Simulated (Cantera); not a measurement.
Cantera run:

```python
import numpy as np
import cantera as ct

gas_names = """
    O2 N2
""".split()
cond_names = """
    V(cr) VN(s) VO(s) V2O3(s) V2O4(II) V2O5(s)
""".split()


# ... load() reads the species with a 1 bar reference pressure and builds the phases ...
species = {s.name: s for s in load("nasa_gas.yaml", gas_names) + load("nasa_condensed.yaml", cond_names)}
T = 625
g = {n: (s.thermo.h(T) - T * s.thermo.s(T)) / (ct.gas_constant * T * np.log(10)) for n, s in species.items()}
valid = cond_names  # the entries whose range holds T


def stable(la, lb):
    # potentials (over RT ln 10) of the two non-metals from log10 p(O2) and log10 p(N2) in bar
    mu = {}
    mu["O"] = (g["O2"] + la) / 2
    mu["N"] = (g["N2"] + lb) / 2
    cost = {}
    for n in valid:
        c = species[n].composition
        cost[n] = (g[n] - sum(c.get(e, 0) * m for e, m in mu.items())) / c["V"]
    return min(cost, key=cost.get)


results = []
for lb in [0, -2.2, -4.3, -6.5, -8.6, -10.8, -12.9, -15.1, -17.2, -19.4, -21.5, -23.7, -25.8, -28]:
    row = [stable(la, lb) for la in [-59, -54.4, -49.8, -45.2, -40.5, -35.9, -31.3, -26.7, -22.1, -17.5, -12.8, -8.2, -3.6, 1]]
    results.append(row)
    print(f"{lb:6.1f}  " + " ".join(f"{valid.index(n):x}" for n in row))
print("key: " + ", ".join(f"{i:x} {n}" for i, n in enumerate(valid)))
```

It prints:

```
   0.0  1 1 1 1 3 3 3 3 4 4 4 5 5 5
  -2.2  1 1 1 1 3 3 3 3 4 4 4 5 5 5
  -4.3  1 1 1 1 3 3 3 3 4 4 4 5 5 5
  -6.5  1 1 1 1 3 3 3 3 4 4 4 5 5 5
  -8.6  1 1 1 3 3 3 3 3 4 4 4 5 5 5
 -10.8  1 1 1 3 3 3 3 3 4 4 4 5 5 5
 -12.9  1 1 1 3 3 3 3 3 4 4 4 5 5 5
 -15.1  1 1 3 3 3 3 3 3 4 4 4 5 5 5
 -17.2  1 1 3 3 3 3 3 3 4 4 4 5 5 5
 -19.4  1 2 3 3 3 3 3 3 4 4 4 5 5 5
 -21.5  1 2 3 3 3 3 3 3 4 4 4 5 5 5
 -23.7  2 2 3 3 3 3 3 3 4 4 4 5 5 5
 -25.8  2 2 3 3 3 3 3 3 4 4 4 5 5 5
 -28.0  2 2 3 3 3 3 3 3 4 4 4 5 5 5
key: 0 V(cr), 1 VN(s), 2 VO(s), 3 V2O3(s), 4 V2O4(II), 5 V2O5(s)
```

Standard-state values (1 bar) from the NASA 1993 polynomials, evaluated with Cantera. VN, VO: taken at fixed stoichiometry. Not in the tables: V3O5 to V6O13, V2N.
